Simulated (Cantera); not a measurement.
Dilute partial oxidation

An isothermal, constant-pressure homogeneous reactor starts with 2.90 % C2H4, 0.579 % O2, 96.5 % N2, at 1375 K and 5.00 bar.

Cantera simulation using GRI-Mech 3.0 (53 species, 325 reactions); the numbers are that mechanism's predictions, not measurements. GRI-Mech 3.0 was tuned for natural gas; its chemistry of ethylene as a main component is partial and can be far from experiment. GRI-Mech 3.0 stops at C3 and has no aromatics, soot or wall deposition, so with more carbon than oxygen in the feed, carbon stays in small species such as C2H2 where larger ones or solid carbon would form.

| t (s) | x C2H4 | x O2 | x C2H | x H2 | x H2O2 | x CO2 | x OH |
|---|---|---|---|---|---|---|---|
| 0.000100 | 0.0233 | 0.00300 | 2.29e-8 | 0.00402 | 4.53e-7 | 5.22e-5 | 2.68e-6 |
| 0.000295 | 0.0190 | 0.00107 | 6.22e-9 | 0.00812 | 3.98e-8 | 0.000114 | 3.28e-7 |
| 0.000871 | 0.0160 | 0.000373 | 2.26e-9 | 0.0109 | 5.96e-9 | 0.000138 | 4.75e-8 |
| 0.00257 | 0.0128 | 0.000105 | 1.23e-9 | 0.0137 | 1.15e-9 | 0.000148 | 8.62e-9 |
| 0.00758 | 0.00927 | 2.17e-5 | 7.46e-10 | 0.0169 | 1.79e-10 | 0.000152 | 2.56e-9 |
| 0.0224 | 0.00603 | 3.56e-6 | 3.98e-10 | 0.0198 | 1.82e-11 | 0.000154 | 1.04e-9 |
| 0.0660 | 0.00370 | 3.57e-7 | 2.61e-10 | 0.0220 | 1.24e-12 | 0.000157 | 6.17e-10 |
| 0.195 | 0.00256 | 3.71e-9 | 2.31e-10 | 0.0229 | <1e-12 | 0.000162 | 5.25e-10 |
| 0.574 | 0.00242 | <1e-12 | 2.21e-10 | 0.0228 | <1e-12 | 0.000175 | 4.97e-10 |
| 1.69 | 0.00232 | <1e-12 | 2.05e-10 | 0.0221 | <1e-12 | 0.000209 | 4.52e-10 |
| 5.00 | 0.00215 | <1e-12 | 1.83e-10 | 0.0208 | <1e-12 | 0.000270 | 3.86e-10 |
x: mole fraction; the columns are a selection and need not sum to one.

Equilibrium at this temperature and pressure: C2H4 0.000665, O2 <1e-12, C2H 3.71e-11, H2 0.0254, H2O2 <1e-12, CO2 4.29e-9, OH <1e-12 (gas phase only).
